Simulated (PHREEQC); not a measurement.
Part of a PHREEQC output (ion-association model, phreeqc.dat) (species under 1e-09 mol/kgw left out):

```
Initial solution 1.

-----------------------------Solution composition------------------------------

	Elements           Molality       Moles

	Br                4.800e-04   4.800e-04
	Cl                7.500e-02   7.500e-02
	K                 4.800e-04   4.800e-04
	Na                1.800e-04   1.800e-04
	S(6)              9.000e-05   9.000e-05

----------------------------Description of solution----------------------------

                                       pH  =   1.210      Charge balance
                                       pe  =   4.000
    Specific Conductance (µS/cm,  75°C)  = 63064
                        Density (g/cm³)  =   0.97627
                               Volume (L)  =   1.02718
                        Activity of water  =   0.997
                 Ionic strength (mol/kgw)  =   7.559e-02
                       Mass of water (kg)  =   1.000e+00
                 Total alkalinity (eq/kg)  =  -7.500e-02
                       Temperature (°C)  =  75.00
                  Electrical balance (eq)  =  -5.306e-13
 Percent error, 100*(Cat-|An|)/(Cat+|An|)  =  -0.00
                               Iterations  =   9
                                  Total H  = 1.110874e+02
                                  Total O  = 5.550658e+01

----------------------------Distribution of species----------------------------

                                               Log       Log       Log    mole V
   Species          Molality    Activity  Molality  Activity     Gamma  cm³/mol

   H+              7.492e-02   6.166e-02    -1.125    -1.210    -0.085      0.00
   H2O             5.551e+01   9.974e-01     1.744    -0.001     0.000     18.48
Br            4.800e-04
   Br-             4.800e-04   3.629e-04    -3.319    -3.440    -0.121     25.17
Cl            7.500e-02
   Cl-             7.500e-02   5.757e-02    -1.125    -1.240    -0.115     17.93
K             4.800e-04
   K+              4.800e-04   3.674e-04    -3.319    -3.435    -0.116     10.17
   KSO4-           2.070e-08   1.631e-08    -7.684    -7.788    -0.103     34.36
Na            1.800e-04
   Na+             1.800e-04   1.409e-04    -3.745    -3.851    -0.106      0.33
   NaSO4-          3.518e-09   2.772e-09    -8.454    -8.557    -0.103     12.28
S(6)          9.000e-05
   HSO4-           8.197e-05   6.379e-05    -4.086    -4.195    -0.109     41.69
   SO4-2           8.003e-06   2.993e-06    -5.097    -5.524    -0.427     16.81
   KSO4-           2.070e-08   1.631e-08    -7.684    -7.788    -0.103     34.36
   NaSO4-          3.518e-09   2.772e-09    -8.454    -8.557    -0.103     12.28

------------------------------Saturation indices-------------------------------

  Phase               SI** log IAP   log K(348 K,   1 atm)

  H2(g)           -10.62    -13.76   -3.13  H2
  H2O(g)           -0.42     -0.00    0.42  H2O
  Halite           -6.70     -5.09    1.60  NaCl
  O2(g)           -47.95    -51.05   -3.10  O2
  Sylvite          -5.79     -4.67    1.11  KCl

**For a gas, SI = log10(fugacity). Fugacity = pressure * phi / 1 atm.
  For ideal gases, phi = 1.
```

Problem. What share of the S does its main species hold, and what mean charge does dissolved S carry?

Solution. HSO4- holds 91 % of the S; over all its species the charge per S is -1.09.

No solid was allowed to form. Complexes and solids missing from the database can't appear. At this temperature some constants are extrapolated from 25 °C, and those without enthalpy data are left unchanged. Rows of some solids may be left out of the saturation table. The pe isn't typed and stays at its default of 4, so the indices of metals, sulfur and redox gases mean little. Solids whose constants lack an enthalpy keep their 25 °C log K in the table.
